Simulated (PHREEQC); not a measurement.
PHREEQC input (ion-association model, phreeqc.dat):

```
SOLUTION 1
  temp 10
  units mmol/kgw
  pH 7 charge
END
USE solution 1
INCREMENTAL_REACTIONS true
KINETICS 1
  Quartz
    -formula SiO2
    -m0 3
    -parms 11 1
  -steps 1.875e+06 1.875e+06 1.875e+06 1.875e+06 1.875e+06 1.875e+06 1.87e+06 1.88e+06 1.88e+06 1.87e+06 1.87e+06 1.88e+06 1.88e+06 1.87e+06 1.87e+06 1.88e+06
  -cvode true
EQUILIBRIUM_PHASES 1
  CO2(g) -2.5 10
  O2(g) -0.68 10
SELECTED_OUTPUT 1
  -reset false
  -pH true
  -pe true
  -ionic_strength true
  -water true
  -kinetic_reactants Quartz
  -totals C Si C(-4) C(4)
  -molalities H+ H4SiO4 CO3-2 OH- O2 HCO3- CO2 (CO2)2 H3SiO4- H2SiO4-2
  -saturation_indices Quartz
PRINT
  -reset false
END
```

Selected output (columns that matter, 10 of 16 rows; time (s) added in front):

```
time (s)	mu	Si	m_H4SiO4	si_Quartz	dk_Quartz
1.875e+06	7.673e-06	1.8323e-07	1.8323e-07	-2.524	-1.8323e-07
5.625e+06	7.673e-06	5.4804e-07	5.4804e-07	-2.0482	-1.8213e-07
7.5e+06	7.673e-06	7.2963e-07	7.2962e-07	-1.9239	-1.8159e-07
1.125e+07	7.673e-06	1.0912e-06	1.0912e-06	-1.7491	-1.805e-07
1.5e+07	7.673e-06	1.4506e-06	1.4505e-06	-1.6255	-1.799e-07
1.688e+07	7.673e-06	1.6299e-06	1.6299e-06	-1.5748	-1.7936e-07
2.062e+07	7.673e-06	1.9851e-06	1.9851e-06	-1.4892	-1.7734e-07
2.438e+07	7.673e-06	2.3401e-06	2.3401e-06	-1.4178	-1.7722e-07
2.625e+07	7.673e-06	2.5159e-06	2.5158e-06	-1.3863	-1.7575e-07
3e+07	7.673e-06	2.8667e-06	2.8667e-06	-1.3296	-1.7563e-07
```

Constants without temperature data keep their 25 °C values here.
